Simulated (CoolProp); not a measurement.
A simple Rankine cycle with 1-butene: condensing at 309.15 K, boiler at 3.45 MPa, turbine inlet 524 K, turbine efficiency 0.65, pump efficiency 0.6, no recuperator. Each further row changes one setting.

Computed with CoolProp (reference Helmholtz-energy equation of state, Lemmon 2005). It is a short technical equation, of lower accuracy than the large ones.

| case | thermal efficiency (%) | net work (kJ/kg) | heat in (kJ/kg) | turbine exit temperature (K) | volume ratio over the turbine |
|---|---|---|---|---|---|
| as stated | 11.2 | 82.7 | 739 | 467.9 | 8.61 |
| condensing temperature 301.15 K | 12.2 | 92.2 | 758 | 463.0 | 10.8 |
| boiler pressure 2.42 MPa | 9.7 | 73.4 | 756 | 479.5 | 5.89 |
| turbine efficiency 0.55 | 9.3 | 68.7 | 739 | 474.2 | 8.74 |
